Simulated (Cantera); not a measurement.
Input: 1 mol CHF3, 0.068 mol F2, held at 3073 K and 0.100 bar.

These are equilibrium values from Cantera (NASA tables, ideal gas, pure condensed phases), not measurements of a reactor. Candidate condensed phases: C, C6H6, C7H8, C8H18; 95 gas species. Kinetics and transport are ignored.

Base state: F 0.481, HF 0.345, CF2 0.0983, CF 0.0645, C3 0.00666, H 0.00195, C 0.000998, C2 0.000687 (mole fractions); condensed: C(graphite).

What changes in the equilibrium state with this change: pressure from 0.100 bar to 0.300 bar?


```tsv
species	before	after
F	0.481	0.380
HF	0.345	0.378
CF2	0.0983	0.184
CF	0.0645	0.0509
CF4	8.70e-5	0.000917
CF3	0.000500	0.00222
C2	0.000687	0.000229
C(graphite), mol	0.462	0.349
```
Gases not in the tables: C2F6 and larger saturated fluorocarbons.

What changes in the equilibrium state with this change: pressure from 0.100 bar to 1.33 mbar?


| species | before | after |
|---|---|---|
| F | 0.481 | 0.594 |
| HF | 0.345 | 0.197 |
| H | 0.00195 | 0.0676 |
| CF2 | 0.0983 | 0.000956 |
| C | 0.000998 | 0.0358 |
| C2 | 0.000687 | 0.0118 |
| C3 | 0.00666 | 0.0547 |
| CF | 0.0645 | 0.0381 |
| CF4 | 8.70e-5 | <1e-9 |
| CF3 | 0.000500 | 8.01e-8 |
| C2F2 | 6.76e-5 | 3.14e-7 |
| C(graphite), mol | 0.462 | 0 |
